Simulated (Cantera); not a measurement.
A freely propagating, adiabatic, planar premixed flame of 7.75 % C2H4, 19.4 % O2, 72.9 % N2, equivalence ratio 1.2, unburnt at 300 K and 2.66 atm; multicomponent transport, grid criteria slope 0.08 and curve 0.16, no radiation.

Computed with Cantera and GRI-Mech 3.0 (53 species, 325 reactions). GRI-Mech 3.0 was tuned for natural gas; its chemistry of ethylene as a main component is partial and can be far from experiment. Burning velocities carry a grid error of a few per cent, more on coarse grids.

x: mole fraction of selected species; z is measured from the peak of heat release.

```csv
z (mm),T (K),u (m/s),x C2H4,x O2,x H2,x HO2,x C2H6,x CH2O
-0.289,300,0.791,0.0775,0.194,0.000271,<1e-8,<1e-8,<1e-8
-0.192,300,0.793,0.0774,0.194,0.00112,2.11e-7,1.10e-8,1.22e-7
-0.144,302,0.799,0.0773,0.193,0.00271,1.85e-6,1.45e-7,1.49e-6
-0.0962,322,0.856,0.0768,0.191,0.00677,2.30e-5,3.01e-6,2.72e-5
-0.0481,687,1.86,0.0649,0.163,0.0164,0.000703,0.000185,0.00110
-0.0241,1180,3.26,0.0406,0.119,0.0218,0.000948,0.000383,0.00212
0,1627,4.58,0.0140,0.0728,0.0253,0.000388,0.000114,0.00102
0.0241,1896,5.38,0.00209,0.0405,0.0243,7.50e-5,6.73e-6,0.000292
0.0481,2011,5.71,(withheld),(withheld),(withheld),(withheld),(withheld),(withheld)
0.0962,2083,5.87,2.25e-7,0.0118,0.0192,7.37e-6,<1e-8,1.15e-6
0.192,2148,6.01,<1e-8,0.00733,0.0198,4.48e-6,<1e-8,<1e-8
0.385,2219,6.17,<1e-8,0.00500,0.0192,2.83e-6,<1e-8,<1e-8
0.770,2284,6.33,<1e-8,(withheld),0.0181,(withheld),<1e-8,<1e-8
```

Problem. Some entries are withheld; supply them.

Solution. 
- 0.0481, x C2H4: 0.000141
- 0.0481, x O2: 0.0234
- 0.0481, x H2: 0.0213
- 0.0481, x HO2: 1.94e-5
- 0.0481, x C2H6: 1.30e-7
- 0.0481, x CH2O: 7.17e-5
- 0.770, x O2: 0.00304
- 0.770, x HO2: 1.58e-6
